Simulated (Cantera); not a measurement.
## Reactions in the system Ca-N-O

Cantera with NASA thermochemical tables; ideal gases at 1 bar, condensed phases pure. Values are per mole of reaction as written; species without (g) are pure solids or liquids, kept so even where they would boil at 1 bar.

N₂(g) + CaO → Ca(g) + N₂O(g)

```tsv
T (K)	ΔH° (kJ)	ΔS° (J/K)	ΔG° (kJ)	log10 K
1175	884.8	129.5	732.6	-32.57
1375	882.6	127.8	706.9	-26.85
1575	880.4	126.2	681.5	-22.60
1775	878.0	124.8	656.4	-19.32
1975	875.6	123.5	631.6	-16.70
2175	873.1	122.3	607.0	-14.58
2375	870.5	121.2	582.7	-12.81
2575	867.9	120.2	558.5	-11.33
```
